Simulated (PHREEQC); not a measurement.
Part of a PHREEQC output (ion-association model, wateq4f.dat) (species under 1e-09 mol/kgw left out):

```
Initial solution 1.

-----------------------------Solution composition------------------------------

	Elements           Molality       Moles

	C(4)              3.000e-04   3.000e-04
	Cs                1.400e-01   1.400e-01
	Na                6.000e-04   6.000e-04
	Si                5.100e-07   5.100e-07

----------------------------Description of solution----------------------------

                                       pH  =  13.014      Charge balance
                                       pe  =   4.000
                        Activity of water  =   0.995
                 Ionic strength (mol/kgw)  =   1.409e-01
                       Mass of water (kg)  =   1.000e+00
                 Total alkalinity (eq/kg)  =   1.406e-01
                       Total CO2 (mol/kg)  =   3.000e-04
                       Temperature (°C)  =  25.00
                  Electrical balance (eq)  =  -4.718e-16
 Percent error, 100*(Cat-|An|)/(Cat+|An|)  =  -0.00
                               Iterations  =  11
                                  Total H  = 1.111524e+02
                                  Total O  = 5.564712e+01

----------------------------Distribution of species----------------------------

                                               Log       Log       Log    mole V
   Species          Molality    Activity  Molality  Activity     Gamma  cm³/mol

   OH-             1.400e-01   1.029e-01    -0.854    -0.988    -0.134     (0)
   H2O             5.551e+01   9.952e-01     1.744    -0.002     0.000     18.07
C(4)          3.000e-04
   CO3-2           2.986e-04   1.036e-04    -3.525    -3.985    -0.460     (0)
   NaCO3-          1.148e-06   8.811e-07    -5.940    -6.055    -0.115     (0)
   HCO3-           2.787e-07   2.139e-07    -6.555    -6.670    -0.115     (0)
Cs            1.400e-01
   Cs+             1.400e-01   1.068e-01    -0.854    -0.972    -0.118     (0)
Na            6.000e-04
   Na+             5.989e-04   4.567e-04    -3.223    -3.340    -0.118     (0)
   NaCO3-          1.148e-06   8.811e-07    -5.940    -6.055    -0.115     (0)
Si            5.100e-07
   H2SiO4-2        3.065e-07   1.064e-07    -6.514    -6.973    -0.460     (0)
   H3SiO4-         2.034e-07   1.514e-07    -6.692    -6.820    -0.128     (0)

------------------------------Saturation indices-------------------------------

  Phase               SI** log IAP   log K(298 K,   1 atm)

  Chalcedony       -6.45    -10.00   -3.55  SiO2
  CO2(g)          -11.86    -13.33   -1.47  CO2
  Cristobalite     -6.41    -10.00   -3.59  SiO2
  H2(g)           -34.03    -37.18   -3.15  H2
  H2O(g)           -1.51     -0.00    1.51  H2O
  Nahcolite        -9.46    -10.01   -0.55  NaHCO3
  Natron           -9.38    -10.69   -1.31  Na2CO3:10H2O
  O2(g)           -15.14    -18.03   -2.89  O2
  Quartz           -6.02    -10.00   -3.98  SiO2
  Silicagel        -6.98    -10.00   -3.02  SiO2
  SiO2(a)          -7.29    -10.00   -2.71  SiO2
  Thermonatrite   -10.79    -10.67    0.12  Na2CO3:H2O
  Trona           -19.88    -20.68   -0.80  NaHCO3:Na2CO3:2H2O

**For a gas, SI = log10(fugacity). Fugacity = pressure * phi / 1 atm.
  For ideal gases, phi = 1.
```

What share of the Si does its main species hold, and what mean charge does dissolved Si carry?

H2SiO4-2 holds 60 % of the Si; over all its species the charge per Si is -1.60.

No solid was allowed to form. Rows of some solids may be left out of the saturation table. The pe isn't typed and stays at its default of 4, so the indices of metals, sulfur and redox gases mean little.
